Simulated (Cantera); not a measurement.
Reactions in the system H-N-O-V

Standard-state values (1 bar) from the NASA 1993 polynomials, evaluated with Cantera. Values are per mole of reaction as written; species without (g) are pure solids or liquids, kept so even where they would boil at 1 bar. VN, VO: taken at fixed stoichiometry.

2 VO + 2 OH(g) = H₂(g) + V₂O₄

| T (K) | ΔH° (kJ) | ΔS° (J/K) | ΔG° (kJ) | log10 K | condensed phases |
|---|---|---|---|---|---|
| 300 | -642.3 | -211.4 | -578.9 | 100.79 | VO(s), V₂O₄(s) |
| 1575 | -624.6 | -173.3 | -351.6 | 11.66 | VO(s), V₂O₄(s) |
| 1625 | -624.6 | -173.3 | -342.9 | 11.02 | VO(s), V₂O₄(s) |
| 1675 | -624.6 | -173.4 | -334.2 | 10.42 | VO(s), V₂O₄(s) |
| 1725 | -624.7 | -173.4 | -325.6 | 9.86 | VO(s), V₂O₄(s) |
| 1775 | -624.8 | -173.5 | -316.9 | 9.33 | VO(s), V₂O₄(s) |
| 1825 | -512.7 | -111.7 | -308.7 | 8.84 | VO(s), V₂O₄(l) |
| 1875 | -511.1 | -110.9 | -303.2 | 8.45 | VO(s), V₂O₄(l) |
| 1925 | -509.6 | -110.1 | -297.6 | 8.08 | VO(s), V₂O₄(l) |
| 1975 | -508.2 | -109.4 | -292.2 | 7.73 | VO(s), V₂O₄(l) |
| 2025 | -506.9 | -108.7 | -286.7 | 7.40 | VO(s), V₂O₄(l) |
| 2075 | -614.1 | -160.7 | -280.6 | 7.06 | VO(l), V₂O₄(l) |

VO + NO(g) + 2 H(g) = VN + 2 OH(g)

```tsv
T (K)	ΔH° (kJ)	ΔS° (J/K)	ΔG° (kJ)	log10 K	condensed phases
300	-234.0	-74.6	-211.6	36.84	VO(s), VN(s)
1575	-259.6	-107.3	-90.5	3.00	VO(s), VN(s)
1625	-260.6	-108.0	-85.2	2.74	VO(s), VN(s)
1675	-261.7	-108.6	-79.7	2.49	VO(s), VN(s)
1725	-262.7	-109.2	-74.3	2.25	VO(s), VN(s)
1775	-263.7	-109.8	-68.8	2.03	VO(s), VN(s)
1825	-264.8	-110.4	-63.3	1.81	VO(s), VN(s)
1875	-265.8	-110.9	-57.8	1.61	VO(s), VN(s)
1925	-266.8	-111.5	-52.2	1.42	VO(s), VN(s)
1975	-267.9	-112.0	-46.6	1.23	VO(s), VN(s)
2025	-268.9	-112.5	-41.0	1.06	VO(s), VN(s)
2075	-324.2	-139.3	-35.1	0.88	VO(l), VN(s)
```
